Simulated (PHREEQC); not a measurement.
Dissolve 0.00048 mol/kgw NaAsO2 at 25 °C. Closed to the air; pH follows from the charge balance.

Equilibrium calculation in PHREEQC: ion-association model, wateq4f.dat.

```yaml
pH: 9.87
ionic_strength: 0.000480 mol/kgw
total_alkalinity: 0.480 meq/kg
```

```csv
species,molality,activity,log γ
Na+,0.000480,0.000468,-0.011
H2AsO3-,0.000404,0.000394,-0.011
H3AsO3,7.56e-5,7.56e-5,0.000
OH-,7.56e-5,7.37e-5,-0.011
HAsO3-2,6.41e-9,5.80e-9,-0.043
```

Precipitation was switched off in this run.
